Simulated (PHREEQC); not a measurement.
Part of a PHREEQC output (Pitzer model, pitzer.dat) (species under 1e-09 mol/kgw left out):

```
Initial solution 1.

-----------------------------Solution composition------------------------------

	Elements           Molality       Moles

	C(4)              1.300e-03   1.300e-03
	Cl                1.760e-01   1.760e-01
	Mg                8.800e-02   8.800e-02
	Na                2.600e-03   2.600e-03

----------------------------Description of solution----------------------------

                                       pH  =   8.718      Charge balance
                                       pe  =   4.000
    Specific Conductance (µS/cm,  65°C)  = 31787
                        Density (g/cm³)  =   0.98759
                               Volume (L)  =   1.02120
                        Activity of water  =   0.996
                 Ionic strength (mol/kgw)  =   2.641e-01
                       Mass of water (kg)  =   1.000e+00
                 Total alkalinity (eq/kg)  =   2.600e-03
                       Total CO2 (mol/kg)  =   1.300e-03
                       Temperature (°C)  =  65.00
                  Electrical balance (eq)  =   1.374e-09
 Percent error, 100*(Cat-|An|)/(Cat+|An|)  =   0.00
                               Iterations  =  16
                         Gamma iterations  =   4
                      Osmotic coefficient  =   0.84955
                         Density of water  =   0.98054
                                  Total H  = 1.110137e+02
                                  Total O  = 5.551074e+01

----------------------------Distribution of species----------------------------

                                                    MacInnes  MacInnes
                                MacInnes       Log       Log       Log    mole V
   Species          Molality    Activity  Molality  Activity     Gamma  cm³/mol

   OH-             1.221e-04   6.545e-05    -3.913    -4.184    -0.271     -3.13
   H+              2.571e-09   1.912e-09    -8.590    -8.718    -0.129      0.00
   H2O             5.551e+01   9.959e-01     1.744    -0.002     0.000     18.37
C(4)          1.300e-03
   HCO3-           6.187e-04   3.811e-04    -3.209    -3.419    -0.210     26.77
   MgCO3           5.370e-04   5.370e-04    -3.270    -3.270     0.000    -17.09
   CO3-2           1.429e-04   1.428e-05    -3.845    -4.845    -1.000     -1.02
   CO2             1.376e-06   1.418e-06    -5.861    -5.848     0.013     36.47
Cl            1.760e-01
   Cl-             1.760e-01   1.205e-01    -0.754    -0.919    -0.164     18.55
Mg            8.800e-02
   Mg+2            8.696e-02   2.428e-02    -1.061    -1.615    -0.554    -22.02
   MgCO3           5.370e-04   5.370e-04    -3.270    -3.270     0.000    -17.09
   MgOH+           4.993e-04   4.263e-04    -3.302    -3.370    -0.069     (0)
Na            2.600e-03
   Na+             2.600e-03   1.880e-03    -2.585    -2.726    -0.141      0.38

------------------------------Saturation indices-------------------------------

  Phase               SI** log IAP   log K(338 K,   1 atm)

  Bischofite       -7.56     -3.46    4.10  MgCl2:6H2O
  Brucite           0.48     -9.98  -10.46  Mg(OH)2
  CO2(g)           -4.03     -5.85   -1.82  CO2
  H2O(g)           -0.61     -0.00    0.61  H2O
  Halite           -5.26     -3.64    1.62  NaCl
  Magnesite         1.50     -6.46   -7.96  MgCO3
  MgCl2_2H2O      -15.08     -3.46   11.62  MgCl2:2H2O
  MgCl2_4H2O       -9.63     -3.46    6.17  MgCl2:4H2O
  Nahcolite        -5.55    -16.29  -10.74  NaHCO3
  Natron           -9.49    -10.31   -0.82  Na2CO3:10H2O
  Trona           -15.21    -26.59  -11.38  Na3H(CO3)2:2H2O

**For a gas, SI = log10(fugacity). Fugacity = pressure * phi / 1 atm.
  For ideal gases, phi = 1.
```

Q: What share of the C does its main species hold, and what mean charge does dissolved C carry?

A: HCO3- holds 48 % of the C; over all its species the charge per C is -0.70.

Precipitation was switched off in this run. The solution is supersaturated, for example in Magnesite (slow to form), so a real one may precipitate; this is no full list. At this temperature some constants are extrapolated from 25 °C, and those without enthalpy data are left unchanged. Rows of some solids may be left out of the saturation table. The pe isn't typed and stays at its default of 4, so the indices of metals, sulfur and redox gases mean little. Solids whose constants lack an enthalpy keep their 25 °C log K in the table.
